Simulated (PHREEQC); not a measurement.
Spent oxide etchant with buffer (model solution)

Solution A (3.9 mmol/kgw HF, 0.82 mmol/kgw (NH4)2SiF6, 2.6 mmol/kgw H3PO4 and 3.3 mmol/kgw H2SO4) is mixed with solution B (0.0039 mol NaHCO3 and 0.002 mol KOH per kg of water) at 20 °C; shares are by mass of water, 1 kg in all. Oxygen is held at 0.21 atm. CO2 from the air is kept out. Solids allowed: Quartz, Mirabilite, Nahcolite, Natron. Others were left out.

The numbers come from PHREEQC with the ion-association model, wateq4f.dat.

```
share of solution B     pH  Quartz (mol)  SiF6-2 (mol/kgw)  HCO3- (mol/kgw)  CO2 (mol/kgw)
-------------------  -----  ------------  ----------------  ---------------  -------------
0                     2.17             0          0.000789                0              0
0.05                  2.20             0          0.000745          1.44e-8       0.000195
0.1                   2.24             0          0.000700          3.13e-8       0.000390
0.15                  2.28             0          0.000655          5.14e-8       0.000585
0.2                   2.32             0          0.000610          7.56e-8       0.000780
0.3                   2.43             0          0.000517          1.44e-7        0.00117
0.35                  2.49             0          0.000471          1.93e-7        0.00136
0.4                   2.57             0          0.000423          2.62e-7        0.00156
0.45                  2.66             0          0.000374          3.61e-7        0.00175
0.5                   2.77             0          0.000324          5.15e-7        0.00195
0.55                  2.91       1.80e-5          0.000263          7.81e-7        0.00214
0.6                   3.09       4.78e-5          0.000192          1.30e-6        0.00234
0.65                  3.34       9.33e-5          0.000106          2.49e-6        0.00253
0.7                   3.73      0.000142           1.65e-5          6.51e-6        0.00272
0.8                   6.25       7.61e-5                 0          0.00138        0.00174
0.85                  6.79       3.50e-5                 0          0.00243       0.000883
0.9                   7.94             0                 0          0.00340        8.72e-5
0.95                  9.72             0                 0          0.00286        1.20e-6
1                    10.21             0                 0          0.00202        2.72e-7
```

Quartz from share of solution B = 0.55 (pH 2.91), last present at share of solution B = 0.85.

Species that the database lacks are ignored. H3PO4, which wateq4f.dat lacks, is added to it with the constant of phreeqc.dat. SiF6-2 is the database's only silicon fluoride.
